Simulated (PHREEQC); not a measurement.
PHREEQC input (ion-association model, wateq4f.dat):

```
SOLUTION 1
  temp 25
  units mol/kgw
  pH 7 charge
  N(5) 0.0076
  Cu(2) 0.0038
  B 8.3e-05
  F 0.000332
  Cl 0.0032
  Na 0.0032
END
```

Output (species under 1e-12 mol/kgw left out):

```
Initial solution 1.

-----------------------------Solution composition------------------------------

	Elements           Molality       Moles

	B                 8.300e-05   8.300e-05
	Cl                3.200e-03   3.200e-03
	Cu(2)             3.800e-03   3.800e-03
	F                 3.320e-04   3.320e-04
	N(5)              7.600e-03   7.600e-03
	Na                3.200e-03   3.200e-03

----------------------------Description of solution----------------------------

                                       pH  =   3.636      Charge balance
                                       pe  =   4.000
                        Activity of water  =   1.000
                 Ionic strength (mol/kgw)  =   1.479e-02
                       Mass of water (kg)  =   1.000e+00
                 Total alkalinity (eq/kg)  =  -3.320e-04
                       Temperature (°C)  =  25.00
                  Electrical balance (eq)  =   1.046e-14
 Percent error, 100*(Cat-|An|)/(Cat+|An|)  =   0.00
                               Iterations  =  11
                                  Total H  = 1.110130e+02
                                  Total O  = 5.552927e+01

----------------------------Distribution of species----------------------------

                                               Log       Log       Log    mole V
   Species          Molality    Activity  Molality  Activity     Gamma  cm³/mol

   H+              2.570e-04   2.314e-04    -3.590    -3.636    -0.046      0.00
   OH-             4.903e-11   4.325e-11   -10.310   -10.364    -0.054     (0)
   H2O             5.551e+01   9.997e-01     1.744    -0.000     0.000     18.07
B             8.300e-05
   H3BO3           8.294e-05   8.323e-05    -4.081    -4.080     0.001     (0)
   BF2(OH)2-       4.399e-08   3.863e-08    -7.357    -7.413    -0.056     (0)
   BF(OH)3-        8.181e-09   7.185e-09    -8.087    -8.144    -0.056     (0)
   BF3OH-          2.421e-09   2.126e-09    -8.616    -8.672    -0.056     (0)
   BF4-            4.949e-10   4.346e-10    -9.305    -9.362    -0.056     (0)
   H2BO3-          2.357e-10   2.070e-10    -9.628    -9.684    -0.056     (0)
Cl            3.200e-03
   Cl-             3.180e-03   2.807e-03    -2.498    -2.552    -0.054     (0)
   CuCl+           2.031e-05   1.796e-05    -4.692    -4.746    -0.053     (0)
   CuCl2           2.697e-08   2.707e-08    -7.569    -7.568     0.001     (0)
Cu(2)         3.800e-03
   Cu+2            3.769e-03   2.377e-03    -2.424    -2.624    -0.200     (0)
   CuCl+           2.031e-05   1.796e-05    -4.692    -4.746    -0.053     (0)
   CuF+            1.060e-05   9.380e-06    -4.975    -5.028    -0.053     (0)
   CuOH+           1.162e-07   1.027e-07    -6.935    -6.988    -0.053     (0)
   CuCl2           2.697e-08   2.707e-08    -7.569    -7.568     0.001     (0)
   Cu2(OH)2+2      7.524e-09   4.616e-09    -8.124    -8.336    -0.212     (0)
   Cu(OH)2         9.241e-10   9.272e-10    -9.034    -9.033     0.001     (0)
F             3.320e-04
   F-              2.458e-04   2.168e-04    -3.609    -3.664    -0.054     (0)
   HF              7.498e-05   7.524e-05    -4.125    -4.124     0.001     (0)
   CuF+            1.060e-05   9.380e-06    -4.975    -5.028    -0.053     (0)
   NaF             3.527e-07   3.539e-07    -6.453    -6.451     0.001     (0)
   HF2-            7.096e-08   6.260e-08    -7.149    -7.203    -0.054     (0)
   BF2(OH)2-       4.399e-08   3.863e-08    -7.357    -7.413    -0.056     (0)
   H2F2            1.470e-08   1.475e-08    -7.833    -7.831     0.001     (0)
   BF(OH)3-        8.181e-09   7.185e-09    -8.087    -8.144    -0.056     (0)
   BF3OH-          2.421e-09   2.126e-09    -8.616    -8.672    -0.056     (0)
   BF4-            4.949e-10   4.346e-10    -9.305    -9.362    -0.056     (0)
N(5)          7.600e-03
   NO3-            7.600e-03   6.690e-03    -2.119    -2.175    -0.055     (0)
Na            3.200e-03
   Na+             3.200e-03   2.836e-03    -2.495    -2.547    -0.052     (0)
   NaF             3.527e-07   3.539e-07    -6.453    -6.451     0.001     (0)

------------------------------Saturation indices-------------------------------

  Phase               SI** log IAP   log K(298 K,   1 atm)

  Atacamite        -4.23      3.11    7.34  Cu2(OH)3Cl
  Cu(OH)2          -3.99      4.65    8.64  Cu(OH)2
  Cu2(OH)3NO3      -5.76      3.48    9.24  Cu2(OH)3NO3
  CuF2             -9.33     -9.95   -0.62  CuF2
  CuF2:2H2O        -5.40     -9.95   -4.55  CuF2:2H2O
  H2(g)           -15.27    -18.42   -3.15  H2
  H2O(g)           -1.51     -0.00    1.51  H2O
  Halite           -6.68     -5.10    1.58  NaCl
  Melanothallite  -11.46     -7.73    3.73  CuCl2
  O2(g)           -52.65    -55.54   -2.89  O2
  Tenorite         -2.97      4.65    7.62  CuO

**For a gas, SI = log10(fugacity). Fugacity = pressure * phi / 1 atm.
  For ideal gases, phi = 1.
```

Precipitation was switched off in this run. Real BF4- forms and hydrolyses slowly; the run takes it at equilibrium. Rows of some solids may be left out of the saturation table. The pe isn't typed and stays at its default of 4, so the indices of metals, sulfur and redox gases mean little.
